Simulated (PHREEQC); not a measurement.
Part of a PHREEQC output (ion-association model, phreeqc.dat) (species under 1e-09 mol/kgw left out):

```
Initial solution 1.

-----------------------------Solution composition------------------------------

	Elements           Molality       Moles

	C(4)              7.000e-02   7.000e-02
	Cl                4.400e-03   4.400e-03
	Mg                2.200e-03   2.200e-03
	Na                7.000e-02   7.000e-02

----------------------------Description of solution----------------------------

                                       pH  =   7.875      Charge balance
                                       pe  =   4.000
    Specific Conductance (µS/cm,  40°C)  = 7911
                        Density (g/cm³)  =   0.99650
                               Volume (L)  =   1.00960
                        Activity of water  =   0.998
                 Ionic strength (mol/kgw)  =   7.349e-02
                       Mass of water (kg)  =   1.000e+00
                 Total alkalinity (eq/kg)  =   7.000e-02
                       Total CO2 (mol/kg)  =   7.000e-02
                       Temperature (°C)  =  40.00
                  Electrical balance (eq)  =   4.524e-14
 Percent error, 100*(Cat-|An|)/(Cat+|An|)  =   0.00
                               Iterations  =   8
                                  Total H  = 1.110797e+02
                                  Total O  = 5.571485e+01

----------------------------Distribution of species----------------------------

                                               Log       Log       Log    mole V
   Species          Molality    Activity  Molality  Activity     Gamma  cm³/mol

   OH-             2.809e-06   2.190e-06    -5.551    -5.660    -0.108     -3.45
   H+              1.599e-08   1.334e-08    -7.796    -7.875    -0.079      0.00
   H2O             5.551e+01   9.976e-01     1.744    -0.001     0.000     18.16
C(4)          7.000e-02
   HCO3-           6.528e-02   5.237e-02    -1.185    -1.281    -0.096     25.86
   NaHCO3          1.448e-03   1.473e-03    -2.839    -2.832     0.007      1.80
   CO2             1.366e-03   1.389e-03    -2.865    -2.857     0.007     35.16
   NaCO3-          6.158e-04   4.889e-04    -3.211    -3.311    -0.100      0.47
   CO3-2           5.690e-04   2.356e-04    -3.245    -3.628    -0.383     -3.87
   MgHCO3+         5.425e-04   4.265e-04    -3.266    -3.370    -0.105      5.95
   MgCO3           1.774e-04   1.804e-04    -3.751    -3.744     0.007    -17.10
   (CO2)2          5.484e-08   5.577e-08    -7.261    -7.254     0.007     70.32
Cl            4.400e-03
   Cl-             4.400e-03   3.448e-03    -2.357    -2.462    -0.106     18.54
Mg            2.200e-03
   Mg+2            1.479e-03   6.371e-04    -2.830    -3.196    -0.366    -21.70
   MgHCO3+         5.425e-04   4.265e-04    -3.266    -3.370    -0.105      5.95
   MgCO3           1.774e-04   1.804e-04    -3.751    -3.744     0.007    -17.10
   MgOH+           7.724e-07   6.282e-07    -6.112    -6.202    -0.090     (0)
Na            7.000e-02
   Na+             6.794e-02   5.422e-02    -1.168    -1.266    -0.098     -0.52
   NaHCO3          1.448e-03   1.473e-03    -2.839    -2.832     0.007      1.80
   NaCO3-          6.158e-04   4.889e-04    -3.211    -3.311    -0.100      0.47

------------------------------Saturation indices-------------------------------

  Phase               SI** log IAP   log K(313 K,   1 atm)

  CO2(g)           -1.23     -2.86   -1.63  CO2
  H2(g)           -23.83    -26.96   -3.13  H2
  H2O(g)           -1.14     -0.00    1.14  H2O
  Halite           -5.31     -3.73    1.58  NaCl
  O2(g)           -30.87    -33.85   -2.98  O2

**For a gas, SI = log10(fugacity). Fugacity = pressure * phi / 1 atm.
  For ideal gases, phi = 1.
```

Q: What share of the Na does its main species hold, and what mean charge does dissolved Na carry?

A: Na+ holds 97 % of the Na; over all its species the charge per Na is 0.96.

No solid was allowed to form. Complexes and solids missing from the database can't appear. At this temperature some constants are extrapolated from 25 °C, and those without enthalpy data are left unchanged. Rows of some solids may be left out of the saturation table. The pe isn't typed and stays at its default of 4, so the indices of metals, sulfur and redox gases mean little. Solids whose constants lack an enthalpy keep their 25 °C log K in the table.
